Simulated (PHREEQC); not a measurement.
PHREEQC input (ion-association model, phreeqc.dat):

```
SOLUTION 1
  temp 80
  units mol/kgw
  pH 7 charge
  C(4) 0.175
  K 0.15
  Na 0.05
END
```

Output (species under 1e-12 mol/kgw left out):

```
Initial solution 1.

-----------------------------Solution composition------------------------------

	Elements           Molality       Moles

	C(4)              1.750e-01   1.750e-01
	K                 1.500e-01   1.500e-01
	Na                5.000e-02   5.000e-02

----------------------------Description of solution----------------------------

                                       pH  =   8.506      Charge balance
                                       pe  =   4.000
    Specific Conductance (µS/cm,  80°C)  = 40001
                        Density (g/cm³)  =   0.98373
                               Volume (L)  =   1.03449
                        Activity of water  =   0.994
                 Ionic strength (mol/kgw)  =   1.919e-01
                       Mass of water (kg)  =   1.000e+00
                 Total alkalinity (eq/kg)  =   2.000e-01
                       Total CO2 (mol/kg)  =   1.750e-01
                       Temperature (°C)  =  80.00
                  Electrical balance (eq)  =  -5.593e-14
 Percent error, 100*(Cat-|An|)/(Cat+|An|)  =  -0.00
                               Iterations  =   7
                                  Total H  = 1.111613e+02
                                  Total O  = 5.603064e+01

----------------------------Distribution of species----------------------------

                                               Log       Log       Log    mole V
   Species          Molality    Activity  Molality  Activity     Gamma  cm³/mol

   OH-             1.201e-04   8.218e-05    -3.920    -4.085    -0.165     -3.80
   H+              3.991e-09   3.118e-09    -8.399    -8.506    -0.107      0.00
   H2O             5.551e+01   9.939e-01     1.744    -0.003     0.000     18.54
C(4)          1.750e-01
   HCO3-           1.477e-01   1.072e-01    -0.831    -0.970    -0.139     26.46
   NaCO3-          1.632e-02   1.179e-02    -1.787    -1.929    -0.141      0.78
   CO3-2           9.266e-03   2.576e-03    -2.033    -2.589    -0.556     -6.97
   NaHCO3          1.048e-03   1.096e-03    -2.980    -2.960     0.019      1.80
   CO2             7.012e-04   7.328e-04    -3.154    -3.135     0.019     37.40
   (CO2)2          3.565e-08   3.726e-08    -7.448    -7.429     0.019     74.80
K             1.500e-01
   K+              1.500e-01   1.033e-01    -0.824    -0.986    -0.162     10.38
Na            5.000e-02
   Na+             3.264e-02   2.363e-02    -1.486    -1.627    -0.140      0.58
   NaCO3-          1.632e-02   1.179e-02    -1.787    -1.929    -0.141      0.78
   NaHCO3          1.048e-03   1.096e-03    -2.980    -2.960     0.019      1.80

------------------------------Saturation indices-------------------------------

  Phase               SI** log IAP   log K(353 K,   1 atm)

  CO2(g)           -1.24     -3.13   -1.90  CO2
  H2(g)           -25.23    -28.36   -3.13  H2
  H2O(g)           -0.34     -0.00    0.33  H2O
  O2(g)           -17.57    -20.67   -3.11  O2

**For a gas, SI = log10(fugacity). Fugacity = pressure * phi / 1 atm.
  For ideal gases, phi = 1.
```

This is a speciation only: nothing precipitates in the calculation. Constants without temperature data keep their 25 °C values here. Rows of some solids may be left out of the saturation table. The pe isn't typed and stays at its default of 4, so the indices of metals, sulfur and redox gases mean little. Solids whose constants lack an enthalpy keep their 25 °C log K in the table.
